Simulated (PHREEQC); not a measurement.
# Metal-bearing waste water: speciation

Consider water at 15 °C with 0.0023 mol Pb(NO3)2, 0.055 mol CaCl2, 0.0023 mol H2SO4 and 0.00011 mol NaCl per kg of water. Closed to the air; pH follows from the charge balance.

The numbers come from PHREEQC with the ion-association model, wateq4f.dat.

Question: Give the saturation index SI = log(IAP/K) of Gypsum (CaSO4:2H2O), Larnakite (PbO:PbSO4), Cotunnite (PbCl2), Anglesite (PbSO4), before anything precipitates. Which could form?

Answer: Gypsum -0.64; Larnakite -5.43; Cotunnite -0.77; Anglesite +0.88. Supersaturated: Anglesite. (pH 2.44.)

A positive SI says that a solid can form, not how fast.
